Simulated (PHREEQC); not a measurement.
Predominance of Ag at 25 °C: total Ag 0.002 mol/kgw, C(4) 0.00023, in an inert sodium salt; pH is set by adding NaOH or an inert acid, and the ionic strength runs from 0.11 to 0.25 mol/kgw over the map. No CO2 enters from the air. The second axis is pe, inside the stability field of water, with full redox equilibrium; C(-4) is shut off. Only these solids could form: Ag2O, Ag2CO3, AgMetal.  Each point names the form that holds most of the Ag.

Model: ion-association model, wateq4f.dat, run in PHREEQC.

Task: Which form predominates at each of these points? (1) pH 4, pe 12.5 (Eh 0.74 V); (2) pH 2, pe 15.5 (Eh 0.92 V); (3) pH 7, pe 8 (Eh 0.47 V); (4) pH 13, pe 5 (Eh 0.30 V).

Result: (1) Ag+; (2) Ag+; (3) AgMetal (solid); (4) AgMetal (solid).

Phases and species missing from the database can't appear, and slow reactions may keep a real system off this map.
